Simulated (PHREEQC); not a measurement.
A made-up water analysis in mmol/kgw, 25 °C, pH 7.58:

```json
[
 {"constituent": "Na", "mmol/kgw": "131"},
 {"constituent": "K", "mmol/kgw": "7.16"},
 {"constituent": "Ca", "mmol/kgw": "3.17"},
 {"constituent": "Mg", "mmol/kgw": "0.48"},
 {"constituent": "Cl", "mmol/kgw": "119"},
 {"constituent": "S(6)", "mmol/kgw": "13.1"},
 {"constituent": "Alkalinity (meq/kgw)", "mmol/kgw": "0.0248"},
 {"constituent": "Ba", "mmol/kgw": "0.02"}
]
```

Valence states are taken as typed.

All values are PHREEQC results (Pitzer model, pitzer.dat), not measurements.

### Question
The ionic strength comes out as 0.162 mol/kgw. What activity coefficients do SO4-2, Ba+2, Mg+2, K+, HCO3- get?

### Answer
SO4-2 0.24, Ba+2 0.27, Mg+2 0.30, K+ 0.74, HCO3- 0.83. Single-ion values are on the MacInnes scale.

This is a speciation only: nothing precipitates in the calculation. Saturation is exceeded, for instance for Barite; the values hold only as long as no solid forms. Species that the database lacks are ignored.
